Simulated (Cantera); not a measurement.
Cantera with NASA thermochemical tables; ideal gases at 1 bar, condensed phases pure. Values are per mole of reaction as written; species without (g) are pure solids or liquids, kept so even where they would boil at 1 bar.

OH(g) + 2 CrN ⇌ NO(g) + Cr₂N + H(g), with ΔH° = 378.9 kJ and ΔS° = 132.1 J/K at 300 K.

**Question.** How far is the shortcut ΔG° ≈ ΔH°(300 K) − T·ΔS°(300 K) from the full temperature-dependent value at 1050, 1125, 1200, 1275, 1350 K?

**Answer.** 
| T (K) | shortcut (kJ) | full (kJ) | difference (kJ) | difference in log10 K |
|---|---|---|---|---|
| 1050 | 240.2 | 241.8 | -1.6 | 0.08 |
| 1125 | 230.3 | 231.8 | -1.5 | 0.07 |
| 1200 | 220.4 | 221.9 | -1.5 | 0.06 |
| 1275 | 210.5 | 211.8 | -1.3 | 0.06 |
| 1350 | 200.6 | 201.8 | -1.2 | 0.05 |
The shortcut ignores the heat-capacity change of the reaction.
